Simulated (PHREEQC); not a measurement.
Ca(OH)2 is added in steps, without added water, to 1 kg of water holding 0.00026 mol/kgw CaSO4, 0.015 mol/kgw NaF and 3.7e-05 mol/kgw H4SiO4, at 32 °C. Oxygen alone is held at its pressure in air (log pO2 = -0.68). CO2 from the air is kept out. The run lets Gypsum, Fluorite, Portlandite, Quartz, Mirabilite precipitate or redissolve, and no other solid.

Base run: PHREEQC, ion-association model, wateq4f.dat. Each further column changes one thing. The table gives pH.

```tsv
Ca(OH)2 added (mol)	base	diluted 100-fold with water	NaF left out	H4SiO4 left out	no solid may form
0	7.48	6.94	6.82	7.55	7.48
0.0009844	11.01	11.04	11.03	11.02	11.00
0.002166	11.36	11.37	11.36	11.36	11.34
0.00315	11.52	11.52	11.52	11.52	11.50
0.004134	11.64	11.63	11.63	11.64	11.61
0.005316	11.75	11.74	11.73	11.75	11.72
0.0063	11.82	11.80	11.80	11.82	11.79
```

SiF6-2 is the database's only silicon fluoride.  In at least one series the solution becomes supersaturated in solids that the run did not let form, among them Fluorite. Solids allowed in the column 'NaF left out': Gypsum, Portlandite, Quartz. Solids allowed in the column 'H4SiO4 left out': Gypsum, Fluorite, Portlandite, Mirabilite.
